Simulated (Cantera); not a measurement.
Equilibrium for nitride etching: TiN + O2 + H2

Input: 1 mol TiN, 0.23 mol O2, 3.3 mol H2, at 0.0133 bar.

These are equilibrium values from Cantera (NASA tables, ideal gas, pure condensed phases), not measurements of a reactor. Candidate condensed phases: H2O, Ti, TiN, TiO, TiO2, Ti2O3, Ti3O5, Ti4O7; 27 gas species. Mutual solubility and eutectic melting of coexisting phases are not modelled. TiN, TiO: taken at fixed stoichiometry. Condensed phases not in the tables: solid solutions among these carbides, nitrides and lower oxides. Rates play no part.

At 1027 °C the condensed part is TiN(s) + Ti3O5(s). From 1127 °C to 1627 °C the condensed part is TiN(s) + Ti2O3(s). At 1727 °C the condensed part is TiN(s) + TiO(s) + Ti2O3(s). At 1827 °C the condensed part is TiN(s) + TiO(l).

| T (°C) | log p H2 | log p N2 | log p H | log p H2O | log p TiO | n TiN(s) | n Ti3O5(s) | n Ti2O3(s) | n TiO(s) | n TiO(l) |
|---|---|---|---|---|---|---|---|---|---|---|
| 1027 | -1.89 | -3.27 | -6.90 | -5.78 | <-13 | 0.724 | 0.0919 | 0 | 0 | 0 |
| 1127 | -1.89 | -3.23 | -6.26 | -5.68 | -13.34 | 0.694 | 0 | 0.153 | 0 | 0 |
| 1227 | -1.89 | -3.23 | -5.70 | -5.62 | -11.73 | 0.694 | 0 | 0.153 | 0 | 0 |
| 1327 | -1.90 | -3.23 | -5.21 | -5.57 | -10.32 | 0.694 | 0 | 0.153 | 0 | 0 |
| 1427 | -1.90 | -3.23 | -4.78 | -5.53 | -9.09 | 0.694 | 0 | 0.153 | 0 | 0 |
| 1527 | -1.90 | -3.23 | -4.39 | -5.49 | -7.99 | 0.694 | 0 | 0.153 | 0 | 0 |
| 1627 | -1.90 | -3.23 | -4.05 | -5.46 | -7.01 | 0.694 | 0 | 0.153 | 0 | 0 |
| 1727 | -1.90 | -3.17 | -3.74 | -5.42 | -6.15 | 0.644 | 0 | 0.103 | 0.151 | 0 |
| 1827 | -1.92 | -3.07 | -3.46 | -5.50 | -5.51 | 0.541 | 0 | 0 | 0 | 0.458 |
log p: log10 of the partial pressure in bar; n: condensed amount in mol.
